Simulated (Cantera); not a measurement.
A closed system holds: 1 mol SiH2Cl2, 0.95 mol C2H4, 840 mol H2.

Equilibrium computed with Cantera from the NASA thermochemical tables; the gas is ideal and each condensed phase is pure. Candidate condensed phases: C, C6H6, C7H8, C8H18, Si, SiC; 109 gas species. The tables' values for SiCl3 are old estimates. The numbers say what is thermodynamically allowed, not how fast it happens.

Stable condensed phases, one row left out:

```
T in K \ P in Pa
            100    200    400    790   1600   3200   6300  13000  25000  50000 100000
   2425       A      A      A      A      A      A      A      A      A      A      A
   2325       A      A      A      A      A      A      A      A      A      A      B
   2225       A      A      A      A      A      A      A      B      B      B      B
   2125       A      A      A      A      A      B      B      B      B      B      B
   2025       C      C      D      B      B      B      B      B      B      B      B
   1925       D      D      D      D      D      D      D      D      D      B      B
   1725       D      D      D      D      D      D      D      D      D      D      B
   1625       D      D      D      D      D      D      D      D      D      D      B
   1525       D      D      D      D      D      D      D      D      D      B      B
   1425       D      D      D      D      D      D      D      D      D      B      B
   1325       D      D      D      D      D      D      D      D      B      B      B
   1225       D      D      D      D      D      D      D      B      B      B      B
   1125       D      D      D      D      D      D      B      B      B      B      B
```

A: gas only; B: SiC; C: C; D: C + SiC.

Give the row for 1825 K.

100: C + SiC; 200: C + SiC; 400: C + SiC; 790: C + SiC; 1600: C + SiC; 3200: C + SiC; 6300: C + SiC; 13000: C + SiC; 25000: C + SiC; 50000: C + SiC; 100000: SiC.
